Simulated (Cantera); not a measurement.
An isothermal, constant-pressure homogeneous reactor starts with C2H4 : O2 : N2 = 0.015 : 0.015 : 1 (molar parts), equivalence ratio 3.0, at 948 K and 4.93 atm.

Cantera simulation using GRI-Mech 3.0 (53 species, 325 reactions); the numbers are that mechanism's predictions, not measurements. GRI-Mech 3.0 was tuned for natural gas; its chemistry of ethylene as a main component is partial and can be far from experiment. Below about 1000 K GRI-Mech 3.0 lacks low-temperature oxidation paths.

Problem. Predict: x(C2H4) at 100 s; x(H2) at 100 s; x(CH2O) at 100 s; x(CH2CO) at 100 s.

Solution. 
```
Property                                              Value
-----------------  ----------------------------------------
x(C2H4) at 100 s    0.00547 (gas-phase equilibrium 2.22e-8)
x(H2) at 100 s       0.00165 (gas-phase equilibrium 0.0237)
x(CH2O) at 100 s    4.03e-7 (gas-phase equilibrium 1.70e-9)
x(CH2CO) at 100 s  7.62e-5 (gas-phase equilibrium 3.79e-11)
```
